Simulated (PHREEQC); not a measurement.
PHREEQC input (ion-association model, wateq4f.dat):

```
SOLUTION 1
  temp 25
  units mol/kgw
  pH 7 charge
  F 0.13
  Na 0.13
  N(5) 0.0044
  Ba 0.0022
END
```

Output (species under 1e-12 mol/kgw left out):

```
Initial solution 1.

-----------------------------Solution composition------------------------------

	Elements           Molality       Moles

	Ba                2.200e-03   2.200e-03
	F                 1.300e-01   1.300e-01
	N(5)              4.400e-03   4.400e-03
	Na                1.300e-01   1.300e-01

----------------------------Description of solution----------------------------

                                       pH  =   8.088      Charge balance
                                       pe  =   4.000
                        Activity of water  =   0.996
                 Ionic strength (mol/kgw)  =   1.316e-01
                       Mass of water (kg)  =   1.000e+00
                 Total alkalinity (eq/kg)  =  -1.852e-13
                       Temperature (°C)  =  25.00
                  Electrical balance (eq)  =  -3.230e-11
 Percent error, 100*(Cat-|An|)/(Cat+|An|)  =  -0.00
                               Iterations  =   5
                                  Total H  = 1.110124e+02
                                  Total O  = 5.551942e+01

----------------------------Distribution of species----------------------------

                                               Log       Log       Log    mole V
   Species          Molality    Activity  Molality  Activity     Gamma  cm³/mol

   OH-             1.649e-06   1.221e-06    -5.783    -5.913    -0.131     (0)
   H+              1.003e-08   8.163e-09    -7.999    -8.088    -0.089      0.00
   H2O             5.551e+01   9.956e-01     1.744    -0.002     0.000     18.07
Ba            2.200e-03
   Ba+2            2.200e-03   7.562e-04    -2.658    -3.121    -0.464     (0)
   BaOH+           4.081e-09   3.125e-09    -8.389    -8.505    -0.116     (0)
F             1.300e-01
   F-              1.250e-01   9.257e-02    -0.903    -1.034    -0.131     (0)
   NaF             4.954e-03   5.106e-03    -2.305    -2.292     0.013     (0)
   HF              1.099e-06   1.133e-06    -5.959    -5.946     0.013     (0)
   HF2-            5.437e-07   4.025e-07    -6.265    -6.395    -0.131     (0)
   H2F2            3.247e-12   3.347e-12   -11.488   -11.475     0.013     (0)
N(5)          4.400e-03
   NO3-            4.400e-03   3.215e-03    -2.357    -2.493    -0.136     (0)
Na            1.300e-01
   Na+             1.250e-01   9.586e-02    -0.903    -1.018    -0.115     (0)
   NaF             4.954e-03   5.106e-03    -2.305    -2.292     0.013     (0)

------------------------------Saturation indices-------------------------------

  Phase               SI** log IAP   log K(298 K,   1 atm)

  BaF2              0.57     -5.19   -5.76  BaF2
  H2(g)           -24.18    -27.33   -3.15  H2
  H2O(g)           -1.51     -0.00    1.51  H2O
  O2(g)           -34.84    -37.73   -2.89  O2

**For a gas, SI = log10(fugacity). Fugacity = pressure * phi / 1 atm.
  For ideal gases, phi = 1.
```

Precipitation was switched off in this run. Examples of supersaturated solids here: BaF2. Others may be too. Rows of some solids may be left out of the saturation table. The pe isn't typed and stays at its default of 4, so the indices of metals, sulfur and redox gases mean little.
